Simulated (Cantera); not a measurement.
Gas-phase reforming

An isothermal, constant-pressure homogeneous reactor starts with 62.1 % CH₄, 37.9 % H₂O, at 1575 K and 1580 Torr.

Detailed kinetics in Cantera: GRI-Mech 3.0 (53 species, 325 reactions). GRI-Mech 3.0 stops at C3 and has no aromatics, soot or wall deposition, so with more carbon than oxygen in the feed, carbon stays in small species such as C2H2 where larger ones or solid carbon would form.

```csv
t (s),x CH₄,x H₂O,x CH₂,x CH₂CO,x H₂O₂,x C₂H₄
0.000400,0.617,0.379,1.08e-8,6.87e-10,<1e-12,0.000443
0.00104,0.608,0.378,1.80e-8,3.29e-8,<1e-12,0.00235
0.00271,0.581,0.373,2.12e-8,1.09e-6,<1e-12,0.00859
0.00704,0.518,0.358,1.75e-8,9.73e-6,<1e-12,0.0130
0.0183,0.413,0.332,1.49e-8,2.31e-5,<1e-12,0.0102
0.0477,0.283,0.299,1.34e-8,3.12e-5,<1e-12,0.0112
0.124,0.168,0.265,1.24e-8,3.37e-5,<1e-12,0.0156
0.323,0.113,0.231,1.10e-8,3.00e-5,<1e-12,0.0178
0.839,0.107,0.186,8.25e-9,2.02e-5,<1e-12,0.0162
2.18,0.103,0.127,5.30e-9,1.03e-5,<1e-12,0.0130
5.68,0.0944,0.0689,3.24e-9,4.15e-6,<1e-12,0.00942
14.8,0.0833,0.0269,2.16e-9,1.62e-6,<1e-12,0.00660
38.4,0.0755,0.00533,1.72e-9,8.57e-7,<1e-12,0.00514
100,0.0734,0.000167,1.63e-9,7.22e-7,<1e-12,0.00479
```
x: mole fraction; the columns are a selection and need not sum to one.

Equilibrium at this temperature and pressure: CH₄ 0.0734, H₂O 7.48e-6, CH₂ 1.62e-9, CH₂CO 7.20e-7, H₂O₂ <1e-12, C₂H₄ 0.00478 (gas phase only).
